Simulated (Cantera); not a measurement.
Input (Python, Cantera):

```python
import numpy as np
import cantera as ct

gas = ct.Solution("gri30.yaml")
gas.TPX = 350, 101325, {'C2H6': 1, 'O2': 4.07, 'N2': 15.3}
flame = ct.FreeFlame(gas, width=0.04)
flame.set_refine_criteria(ratio=3, slope=0.08, curve=0.16)
flame.transport_model = "mixture-averaged"
flame.solve(loglevel=0, auto=True)
z, T = flame.grid, flame.T
thick = (T[-1] - T[0]) / np.gradient(T, z).max()
show = ['C2H6', 'O2', 'CH2CO', 'NO2', 'N2O', 'OH']
print(f"laminar burning velocity  {flame.velocity[0] * 100:.3f} cm/s")
print(f"burnt temperature         {T[-1]:.1f} K")
print(f"thermal thickness         {thick * 1e3:.4f} mm")
print(f"grid points               {len(z)}")
z0 = z[flame.heat_release_rate.argmax()]
print(f"{'z/mm':>9s}{'T/K':>9s}{'u/(m/s)':>9s}" + "".join(f"{s:>11s}" for s in show))
rows = []
for k in (-3, -2, -1.5, -1, -0.5, -0.25, 0, 0.25, 0.5, 1, 2, 4, 8):
    zz = z0 + k * thick
    rows.append([k * thick, np.interp(zz, z, T), np.interp(zz, z, flame.velocity),
                 *(np.interp(zz, z, flame.X[gas.species_index(s)]) for s in show)])
    print(f"{rows[-1][0] * 1e3:9.3f}{rows[-1][1]:9.1f}{rows[-1][2]:9.3f}" + "".join(f"{x:11.3e}" for x in rows[-1][3:]))
```

Result:

```
laminar burning velocity  46.537 cm/s
burnt temperature         2164.3 K
thermal thickness         0.3900 mm
grid points               144
     z/mm      T/K  u/(m/s)       C2H6         O2      CH2CO        NO2        N2O         OH
   -1.170    350.1    0.466  4.907e-02  1.997e-01  1.107e-09  4.836e-11  2.528e-13  7.560e-16
   -0.780    351.3    0.468  4.902e-02  1.994e-01  3.604e-08  1.048e-09  6.519e-12  1.296e-13
   -0.585    357.1    0.476  4.891e-02  1.987e-01  3.637e-07  7.578e-09  5.459e-11  4.085e-12
   -0.390    412.0    0.552  4.794e-02  1.939e-01  7.976e-06  9.098e-08  8.874e-10  1.132e-09
   -0.195    801.3    1.096  3.570e-02  1.598e-01  1.667e-04  4.223e-07  1.345e-08  8.227e-06
   -0.098   1217.1    1.694  1.690e-02  1.202e-01  5.160e-04  1.448e-07  3.594e-08  1.298e-04
    0.000   1612.1    2.272  1.278e-03  7.615e-02  6.540e-04  1.164e-08  7.813e-08  1.763e-03
    0.098   1762.6    2.482  3.280e-06  5.233e-02  1.067e-04  2.548e-09  1.376e-07  5.186e-03
    0.195   1815.7    2.544  1.687e-09  4.399e-02  4.544e-06  2.680e-09  1.758e-07  6.701e-03
    0.390   1883.7    2.622  1.843e-14  3.852e-02  1.152e-08  3.321e-09  1.958e-07  7.364e-03
    0.780   1964.3    2.719  3.369e-21  3.490e-02  3.120e-13  4.712e-09  2.125e-07  7.188e-03
    1.560   2042.8    2.815  1.101e-29  3.206e-02  1.654e-19  7.745e-09  2.417e-07  6.279e-03
    3.120   2104.2    2.888 -3.264e-31  2.974e-02  8.788e-21  1.375e-08  2.638e-07  5.034e-03
```

Computed with Cantera and GRI-Mech 3.0 (53 species, 325 reactions). Burning velocities carry a grid error of a few per cent, more on coarse grids.
